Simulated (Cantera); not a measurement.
Input (Python, Cantera) and output of one run.

```python
import numpy as np
import cantera as ct

gas_names = """
    N2O O3
""".split()
cond_names = """
    B(b) B(L) BN(s)
""".split()


# ... load() reads the species with a 1 bar reference pressure and builds the phases ...
species = {s.name: s for s in load("nasa_gas.yaml", gas_names) + load("nasa_condensed.yaml", cond_names)}
# Each term lists the table entries of one substance; the one whose range holds T is used.
reactions = {
    '3 N2O(g) + 6 B = 6 BN + O3(g)':
        [(-3, ['N2O']), (-6, ['B(b)', 'B(L)']), (6, ['BN(s)']), (1, ['O3'])],
}


def pick(names, T):
    return next(species[n] for n in names if species[n].thermo.min_temp <= T <= species[n].thermo.max_temp)


results = []
for label, terms in reactions.items():
    print(label)
    print("     T/K   dH/kJ  dS/(J/K)   dG/kJ   log10 K")
    for T in [300, 1800, 1900, 2000, 2100, 2200, 2300, 2400, 2500, 2600, 2700]:
        used = [(nu, pick(names, T)) for nu, names in terms]
        dH = sum(nu * s.thermo.h(T) for nu, s in used) / 1e6
        dS = sum(nu * s.thermo.s(T) for nu, s in used) / 1e3
        dG = dH - T * dS / 1e3
        logK = -dG * 1e6 / (ct.gas_constant * T * np.log(10))
        results.append((label, T, dH, dS, dG, logK, [s.name for _, s in used]))
        print(f"{T:8g} {dH:8.1f} {dS:8.1f} {dG:8.1f} {logK:8.2f}")
```

Output:

```
3 N2O(g) + 6 B = 6 BN + O3(g)
     T/K   dH/kJ  dS/(J/K)   dG/kJ   log10 K
     300  -1608.5   -367.4  -1498.3   260.87
    1800  -1609.0   -377.2   -930.0    26.99
    1900  -1608.4   -376.9   -892.3    24.53
    2000  -1607.7   -376.6   -854.6    22.32
    2100  -1607.1   -376.3   -816.9    20.32
    2200  -1606.6   -376.0   -779.3    18.50
    2300  -1606.1   -375.8   -741.7    16.85
    2400  -1907.2   -503.9   -697.8    15.19
    2500  -1907.3   -504.0   -647.4    13.53
    2600  -1907.3   -504.0   -597.0    11.99
    2700  -1907.3   -504.0   -546.6    10.57
```

Standard-state values (1 bar) from the NASA 1993 polynomials, evaluated with Cantera. Condensed species are held in their standard states even where they would react or evaporate.
